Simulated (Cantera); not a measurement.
Input: 1 mol Si, 0.016 mol CO₂, 1.6 mol N₂, held at 627 °C and 143 Torr.

Cantera equilibrium calculation (NASA polynomials, part measured and part estimated; ideal gas, pure solids and liquids). Candidate condensed phases: C, Si, SiC, SiO₂, Si₂N₂O, Si₃N₄; 34 gas species. N₂ is the only nitrogen source here; it is nearly inert below about 1500 K, so the nitride shown seldom forms there in practice. Equilibrium is a limit: real reactors are often held back by kinetics, nucleation or transport.

Base state: N₂ 1.00 (mole fractions); condensed: C(graphite) + Si₂N₂O(s) + Si₃N₄(s).

**Question.** What changes in the equilibrium state with this change: 0.7 mol CH₄ added?

**Answer.** 
```tsv
species	before	after
H₂	0	0.570
N₂	1.00	0.410
CH₄	0	0.0193
NH₃	0	6.35e-5
C(graphite), mol	0.0160	0.672
Si₂N₂O(s), mol	0.0320	0.0320
Si₃N₄(s), mol	0.312	0.312
```
Further candidate phases: C₆H₆, C₇H₈, C₈H₁₈, H₂O.
